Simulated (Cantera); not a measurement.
## Reactions in the system N-O-Zr

Source: NASA polynomial tables (part measured, part estimated), evaluated in Cantera. Values are per mole of reaction as written; species without (g) are pure solids or liquids, kept so even where they would boil at 1 bar.

2 NO₂(g) + 2 Zr ⇌ N₂(g) + 2 ZrO₂

```
T (K)  ΔH° (kJ)  ΔS° (J/K)  ΔG° (kJ)  log10 K         condensed phases
-----  --------  ---------  --------  -------  -----------------------
1298    -2250.7     -241.6   -1937.1    77.95  Zr(β), ZrO₂(monoclinic)
1498    -2234.4     -230.3   -1889.3    65.88  Zr(β), ZrO₂(tetragonal)
1698    -2232.5     -229.2   -1843.4    56.71  Zr(β), ZrO₂(tetragonal)
1898    -2231.5     -228.6   -1797.6    49.47  Zr(β), ZrO₂(tetragonal)
2098    -2231.6     -228.6   -1751.9    43.62  Zr(β), ZrO₂(tetragonal)
2298    -2276.3     -249.7   -1702.6    38.70  Zr(l), ZrO₂(tetragonal)
2498    -2279.8     -251.1   -1652.6    34.56  Zr(l), ZrO₂(tetragonal)
```
